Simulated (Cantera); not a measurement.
# Stirred combustor or abatement burner

A perfectly stirred reactor is fed with 10.6 % C₂H₄, 18.7 % O₂, 70.6 % N₂, equivalence ratio 1.7, at 0.987 atm; it is adiabatic with a 725 K inlet, and is followed from long to short residence time, starting on the burning branch (τ in s: 0.059, 0.019, 0.0064, 0.0021, 0.00069, 0.00023, 7.4e-05, 2.4e-05, 8e-06).

Cantera simulation using GRI-Mech 3.0 (53 species, 325 reactions); the numbers are that mechanism's predictions, not measurements. GRI-Mech 3.0 was tuned for natural gas; its chemistry of ethylene as a main component is partial and can be far from experiment.

```tsv
τ (s)	T (K)	x C₂H₄	x O₂	x HCN	x CH₃	x CO	x NO
0.059	2351	1.88e-6	5.71e-5	1.10e-5	8.16e-6	0.152	0.000349
0.019	2340	4.83e-6	0.000115	2.68e-5	1.66e-5	0.151	0.000416
0.0064	2326	1.19e-5	0.000238	5.76e-5	3.16e-5	0.151	0.000448
0.0021	2310	3.12e-5	0.000526	0.000122	6.49e-5	0.150	0.000451
0.00069	2293	8.83e-5	0.00127	0.000244	0.000144	0.148	0.000422
0.00023	2265	0.000265	0.00325	0.000363	0.000315	0.145	0.000341
7.4e-5	2192	0.000922	0.00920	0.000291	0.000655	0.140	0.000190
2.4e-5	1861	0.00831	0.0419	3.50e-5	0.00169	0.121	1.40e-5
8.0e-6	725	0.106	0.187	<1e-12	<1e-12	<1e-12	<1e-12
```
x: mole fraction; the columns are a selection and need not sum to one.
